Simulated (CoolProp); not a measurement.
CF3OCH3 (HFE-143m) at 293.15 K and 0.942 MPa is throttled through a valve to 0.455 MPa with no heat exchange. Each further row changes one setting.

Values from CoolProp's reference Helmholtz-energy equation of state, Akasaka 2012.

```tsv
case	temperature change (K)	final phase	final density (kg/m³)
as stated	-2.7	two-phase, vapour fraction 0.022	?
outlet pressure 0.137 MPa	-36.5	two-phase, vapour fraction 0.245	27.5
outlet pressure 0.592 MPa	?	liquid	?
```

**Question.** What belongs in the gaps?

**Answer.** 
- as stated, final density (kg/m³): 532
- outlet pressure 0.592 MPa, temperature change (K): +0.0
- outlet pressure 0.592 MPa, final density (kg/m³): 1110
